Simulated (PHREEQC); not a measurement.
PHREEQC input (ion-association model, wateq4f.dat):

```
SOLUTION 1
  temp 25
  units mol/kgw
  pH 7 charge
  S(6) 0.213082
  Al 0.142
END
```

Output:

```
Initial solution 1.

-----------------------------Solution composition------------------------------

	Elements           Molality       Moles

	Al                1.420e-01   1.420e-01
	S(6)              2.131e-01   2.131e-01

----------------------------Description of solution----------------------------

                                       pH  =   3.787      Charge balance
                                       pe  =   4.000
                        Activity of water  =   0.997
                 Ionic strength (mol/kgw)  =   2.139e-01
                       Mass of water (kg)  =   1.000e+00
                 Total alkalinity (eq/kg)  =  -1.640e-04
                       Temperature (°C)  =  25.00
                  Electrical balance (eq)  =   7.223e-14
 Percent error, 100*(Cat-|An|)/(Cat+|An|)  =   0.00
                               Iterations  =  14
                                  Total H  = 1.110133e+02
                                  Total O  = 5.635888e+01

----------------------------Distribution of species----------------------------

                                               Log       Log       Log    mole V
   Species          Molality    Activity  Molality  Activity     Gamma  cm³/mol

   H+              2.055e-04   1.633e-04    -3.687    -3.787    -0.100      0.00
   OH-             8.709e-11   6.109e-11   -10.060   -10.214    -0.154     (0)
   H2O             5.551e+01   9.968e-01     1.744    -0.001     0.000     18.07
Al            1.420e-01
   AlSO4+          9.128e-02   6.611e-02    -1.040    -1.180    -0.140     (0)
   Al(SO4)2-       3.780e-02   2.738e-02    -1.422    -1.563    -0.140     (0)
   Al+3            1.259e-02   1.597e-03    -1.900    -2.797    -0.897     (0)
   AlOH+2          3.192e-04   9.678e-05    -3.496    -4.014    -0.518     (0)
   Al(OH)2+        6.238e-06   4.629e-06    -5.205    -5.335    -0.130     (0)
   AlHSO4+2        3.129e-06   9.575e-07    -5.505    -6.019    -0.514     (0)
   Al(OH)3         3.962e-09   4.162e-09    -8.402    -8.381     0.021     (0)
   Al(OH)4-        6.610e-11   4.788e-11   -10.180   -10.320    -0.140     (0)
H(0)          3.596e-19
   H2              1.798e-19   1.889e-19   -18.745   -18.724     0.021     (0)
O(0)          0.000e+00
   O2              0.000e+00   0.000e+00   -54.957   -54.935     0.021     (0)
S(6)          2.131e-01
   AlSO4+          9.128e-02   6.611e-02    -1.040    -1.180    -0.140     (0)
   SO4-2           4.591e-02   1.310e-02    -1.338    -1.883    -0.545     (0)
   Al(SO4)2-       3.780e-02   2.738e-02    -1.422    -1.563    -0.140     (0)
   HSO4-           2.871e-04   2.080e-04    -3.542    -3.682    -0.140     (0)
   AlHSO4+2        3.129e-06   9.575e-07    -5.505    -6.019    -0.514     (0)

------------------------------Saturation indices-------------------------------

  Phase               SI** log IAP   log K(298 K,   1 atm)

  Al(OH)3(a)       -2.24      8.56   10.80  Al(OH)3
  Basaluminite      2.09     24.79   22.70  Al4(OH)10SO4
  Boehmite         -0.02      8.56    8.58  AlOOH
  Diaspore          1.68      8.56    6.88  AlOOH
  Gibbsite          0.45      8.56    8.11  Al(OH)3
  H2(g)           -15.57    -18.72   -3.15  H2
  H2O(g)           -1.51     -0.00    1.51  H2O
  Jurbanite         2.34     -0.89   -3.23  AlOHSO4
  O2(g)           -52.04    -54.94   -2.89  O2

**For a gas, SI = log10(fugacity). Fugacity = pressure * phi / 1 atm.
  For ideal gases, phi = 1.
```

Precipitation was switched off in this run. Examples of supersaturated solids here: Basaluminite, Gibbsite (slow to form). Others may be too. Rows of some solids may be left out of the saturation table. The pe isn't typed and stays at its default of 4, so the indices of metals, sulfur and redox gases mean little.
